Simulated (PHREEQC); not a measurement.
1.8 mol of Quartz (SiO2) reacts with 1 kg of water holding 0.00032 mol/kgw NaCl at 25 °C by the database's rate law, with 0.57 m² per mol, salt factor 1.5. O2 is buffered at 0.21 atm. The system is closed to CO2. Solids allowed: Halite. Others were left out.

The numbers come from PHREEQC with the ion-association model, phreeqc.dat.

```json
[
 {"time (s)": "250000", "dissolved Si (mol/kgw)": "7.82e-9", "SI of Quartz": "-4.13"},
 {"time (s)": "500000", "dissolved Si (mol/kgw)": "1.56e-8", "SI of Quartz": "-3.83"},
 {"time (s)": "750000", "dissolved Si (mol/kgw)": "2.35e-8", "SI of Quartz": "-3.65"},
 {"time (s)": "1000000", "dissolved Si (mol/kgw)": "3.13e-8", "SI of Quartz": "-3.53"},
 {"time (s)": "1250000", "dissolved Si (mol/kgw)": "3.91e-8", "SI of Quartz": "-3.43"},
 {"time (s)": "1500000", "dissolved Si (mol/kgw)": "4.69e-8", "SI of Quartz": "-3.35"},
 {"time (s)": "1750000", "dissolved Si (mol/kgw)": "5.47e-8", "SI of Quartz": "-3.28"},
 {"time (s)": "2000000", "dissolved Si (mol/kgw)": "6.25e-8", "SI of Quartz": "-3.22"},
 {"time (s)": "2250000", "dissolved Si (mol/kgw)": "7.03e-8", "SI of Quartz": "-3.17"},
 {"time (s)": "2500000", "dissolved Si (mol/kgw)": "7.81e-8", "SI of Quartz": "-3.13"},
 {"time (s)": "2750000", "dissolved Si (mol/kgw)": "8.60e-8", "SI of Quartz": "-3.09"},
 {"time (s)": "3000000", "dissolved Si (mol/kgw)": "9.38e-8", "SI of Quartz": "-3.05"},
 {"time (s)": "3250000", "dissolved Si (mol/kgw)": "1.02e-7", "SI of Quartz": "-3.01"},
 {"time (s)": "3500000", "dissolved Si (mol/kgw)": "1.09e-7", "SI of Quartz": "-2.98"},
 {"time (s)": "3750000", "dissolved Si (mol/kgw)": "1.17e-7", "SI of Quartz": "-2.95"},
 {"time (s)": "4000000", "dissolved Si (mol/kgw)": "1.25e-7", "SI of Quartz": "-2.92"}
]
```
